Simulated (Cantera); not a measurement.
Counterflow diffusion flame

A counterflow diffusion flame at 1.88 atm, nozzles 20 mm apart: fuel side C2H4 = 1 (molar parts) at 525 K, oxidiser side O2 : N2 = 0.23 : 0.77 (molar parts) at 600 K, fuel mass flux 0.95 times the oxidiser's; mixture-averaged transport, no radiation.

Model: GRI-Mech 3.0 (53 species, 325 reactions), integrated in Cantera. GRI-Mech 3.0 was tuned for natural gas; its chemistry of ethylene as a main component is partial and can be far from experiment. GRI-Mech 3.0 has no aromatics or soot, which form on the fuel side of real flames. The maximum strain rate includes the flame's own expansion and is several times the mean.

```
oxidiser flux (kg/m²/s)  max strain (1/s)  mean strain (1/s)  T max (K)  peak x OH  peak x H  peak x NO  peak x CO  peak x C2H2
-----------------------  ----------------  -----------------  ---------  ---------  --------  ---------  ---------  -----------
0.47                                  231               39.6       2451     0.0113   0.00475   0.000872      0.128       0.0989
0.74                                  353               62.4       2421     0.0114   0.00511   0.000756      0.123       0.0983
1.1                                   515               92.7       2403     0.0116   0.00549   0.000692      0.120       0.0982
1.8                                   821                152       2379     0.0118   0.00598   0.000624      0.116       0.0973
2.7                                  1210                228       2359     0.0118   0.00642   0.000573      0.113       0.0963
4.2                                  1830                354       2335     0.0117   0.00688   0.000514      0.111       0.0954
6.5                                  2760                548       2306     0.0115   0.00731   0.000448      0.109       0.0935
```
x: mole fraction; the columns are a selection and need not sum to one.
